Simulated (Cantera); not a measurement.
Input (Python, Cantera) and output of one run.

```python
import numpy as np
import cantera as ct

gas_names = """
    O2 H2O
""".split()
cond_names = """
    Li(L) LiH(L) LiOH(L) Li2O(s)
""".split()


# ... load() reads the species with a 1 bar reference pressure and builds the phases ...
species = {s.name: s for s in load("nasa_gas.yaml", gas_names) + load("nasa_condensed.yaml", cond_names)}
T = 1475
g = {n: (s.thermo.h(T) - T * s.thermo.s(T)) / (ct.gas_constant * T * np.log(10)) for n, s in species.items()}
valid = cond_names  # the entries whose range holds T


def stable(la, lb):
    # potentials (over RT ln 10) of the two non-metals from log10 p(O2) and log10 p(H2O) in bar
    mu = {}
    mu["O"] = (g["O2"] + la) / 2
    mu["H"] = (g["H2O"] + lb - 1 * mu["O"]) / 2
    cost = {}
    for n in valid:
        c = species[n].composition
        cost[n] = (g[n] - sum(c.get(e, 0) * m for e, m in mu.items())) / c["Li"]
    return min(cost, key=cost.get)


results = []
for lb in [1, 0.1, -0.9, -1.8, -2.7, -3.6, -4.6, -5.5, -6.4, -7.4, -8.3, -9.2, -10.1, -11.1, -12]:
    row = [stable(la, lb) for la in [-18, -17, -16, -15, -14, -13, -12, -11, -10, -9, -8, -7, -6, -5, -4, -3, -2, -1, 0]]
    results.append(row)
    print(f"{lb:6.1f}  " + " ".join(f"{valid.index(n):x}" for n in row))
print("key: " + ", ".join(f"{i:x} {n}" for i, n in enumerate(valid)))
```

It prints:

```
   1.0  2 2 2 2 2 2 2 2 2 2 2 2 2 2 2 2 2 2 2
   0.1  3 3 3 3 3 3 3 3 3 3 3 3 3 3 3 3 3 3 3
  -0.9  3 3 3 3 3 3 3 3 3 3 3 3 3 3 3 3 3 3 3
  -1.8  3 3 3 3 3 3 3 3 3 3 3 3 3 3 3 3 3 3 3
  -2.7  3 3 3 3 3 3 3 3 3 3 3 3 3 3 3 3 3 3 3
  -3.6  3 3 3 3 3 3 3 3 3 3 3 3 3 3 3 3 3 3 3
  -4.6  3 3 3 3 3 3 3 3 3 3 3 3 3 3 3 3 3 3 3
  -5.5  3 3 3 3 3 3 3 3 3 3 3 3 3 3 3 3 3 3 3
  -6.4  3 3 3 3 3 3 3 3 3 3 3 3 3 3 3 3 3 3 3
  -7.4  3 3 3 3 3 3 3 3 3 3 3 3 3 3 3 3 3 3 3
  -8.3  3 3 3 3 3 3 3 3 3 3 3 3 3 3 3 3 3 3 3
  -9.2  3 3 3 3 3 3 3 3 3 3 3 3 3 3 3 3 3 3 3
 -10.1  3 3 3 3 3 3 3 3 3 3 3 3 3 3 3 3 3 3 3
 -11.1  3 3 3 3 3 3 3 3 3 3 3 3 3 3 3 3 3 3 3
 -12.0  3 3 3 3 3 3 3 3 3 3 3 3 3 3 3 3 3 3 3
key: 0 Li(L), 1 LiH(L), 2 LiOH(L), 3 Li2O(s)
```

Source: NASA polynomial tables (part measured, part estimated), evaluated in Cantera. Not in the tables: the peroxide. Part of the grid cannot be reached: there another gas would pass 10 bar, or a non-metal would condense.
